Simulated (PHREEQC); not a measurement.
Part of a PHREEQC output (ion-association model, phreeqc.dat) (species under 1e-09 mol/kgw left out):

```
Initial solution 1.

-----------------------------Solution composition------------------------------

	Elements           Molality       Moles

	C(4)              2.100e-01   2.100e-01
	K                 1.660e-02   1.660e-02
	Na                4.200e-01   4.200e-01
	P                 1.660e-02   1.660e-02

----------------------------Description of solution----------------------------

                                       pH  =  10.628      Charge balance
                                       pe  =   4.000
    Specific Conductance (µS/cm,  20°C)  = 19818
                        Density (g/cm³)  =   1.02234
                               Volume (L)  =   1.00214
                        Activity of water  =   0.990
                 Ionic strength (mol/kgw)  =   4.444e-01
                       Mass of water (kg)  =   1.000e+00
                 Total alkalinity (eq/kg)  =   4.200e-01
                       Total CO2 (mol/kg)  =   2.100e-01
                       Temperature (°C)  =  20.00
                  Electrical balance (eq)  =   9.095e-11
 Percent error, 100*(Cat-|An|)/(Cat+|An|)  =   0.00
                               Iterations  =  10
                                  Total H  = 1.110465e+02
                                  Total O  = 5.620306e+01

----------------------------Distribution of species----------------------------

                                               Log       Log       Log    mole V
   Species          Molality    Activity  Molality  Activity     Gamma  cm³/mol

   OH-             4.465e-04   2.876e-04    -3.350    -3.541    -0.191     -3.27
   H2O             5.551e+01   9.905e-01     1.744    -0.004     0.000     18.05
C(4)          2.100e-01
   NaCO3-          9.925e-02   7.275e-02    -1.003    -1.138    -0.135      1.06
   CO3-2           9.165e-02   2.205e-02    -1.038    -1.657    -0.619     -3.11
   HCO3-           1.763e-02   1.234e-02    -1.754    -1.909    -0.155     25.94
   NaHCO3          1.477e-03   1.636e-03    -2.831    -2.786     0.044      1.80
   CO2             6.390e-07   7.079e-07    -6.194    -6.150     0.044     34.19
K             1.660e-02
   K+              1.651e-02   1.080e-02    -1.782    -1.967    -0.184      9.35
   KHPO4-          8.608e-05   6.029e-05    -4.065    -4.220    -0.155     39.53
Na            4.200e-01
   Na+             3.174e-01   2.290e-01    -0.498    -0.640    -0.142     -0.93
   NaCO3-          9.925e-02   7.275e-02    -1.003    -1.138    -0.135      1.06
   NaHPO4-         1.825e-03   1.278e-03    -2.739    -2.893    -0.155     63.08
   NaHCO3          1.477e-03   1.636e-03    -2.831    -2.786     0.044      1.80
P             1.660e-02
   HPO4-2          1.263e-02   2.863e-03    -1.899    -2.543    -0.645      9.14
   PO4-3           2.058e-03   4.945e-05    -2.686    -4.306    -1.619    -18.07
   NaHPO4-         1.825e-03   1.278e-03    -2.739    -2.893    -0.155     63.08
   KHPO4-          8.608e-05   6.029e-05    -4.065    -4.220    -0.155     39.53
   H2PO4-          1.597e-06   1.119e-06    -5.797    -5.951    -0.155     34.36

------------------------------Saturation indices-------------------------------

  Phase               SI** log IAP   log K(293 K,   1 atm)

  CO2(g)           -4.74     -6.15   -1.41  CO2
  H2(g)           -29.29    -32.38   -3.09  H2
  H2O(g)           -1.64     -0.00    1.63  H2O
  O2(g)           -26.41    -29.26   -2.85  O2

**For a gas, SI = log10(fugacity). Fugacity = pressure * phi / 1 atm.
  For ideal gases, phi = 1.
```

Question: What share of the P does its main species hold, and what mean charge does dissolved P carry?

Answer: HPO4-2 holds 76 % of the P; over all its species the charge per P is -2.01.

No solid was allowed to form. Rows of some solids may be left out of the saturation table. The pe isn't typed and stays at its default of 4, so the indices of metals, sulfur and redox gases mean little.
